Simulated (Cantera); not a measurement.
Predominance diagram of Cr at 1100 K against the partial pressures of O₂ and N₂ (log10, bar). Cantera with NASA thermochemical tables; ideal gases at 1 bar, condensed phases pure. Candidates: Cr(s), CrN(s), Cr₂N(s), Cr₂O₃(s). Only these pure phases compete in this equilibrium. 

Task: Which phase is stable at these pairs, and which metal-bearing vapour leads over it? (-16.3, -6.7); (1, -16.9); (-37.8, -16.9); (-40, -9.2); (-24.9, -4.1); (-14.1, -14.3); (-7.6, -22)

Result: 
```tsv
log p(O₂)	log p(N₂)	phase	chief vapour	log p (bar)
-16.3	-6.7	Cr₂O₃(s)	CrO₂	-18.7
1	-16.9	Cr₂O₃(s)	CrO₃	-9.0
-37.8	-16.9	Cr(s)	Cr	-11.2
-40	-9.2	Cr(s)	Cr	-11.2
-24.9	-4.1	Cr₂O₃(s)	Cr	-12.5
-14.1	-14.3	Cr₂O₃(s)	CrO₂	-18.1
-7.6	-22	Cr₂O₃(s)	CrO₃	-15.4
```
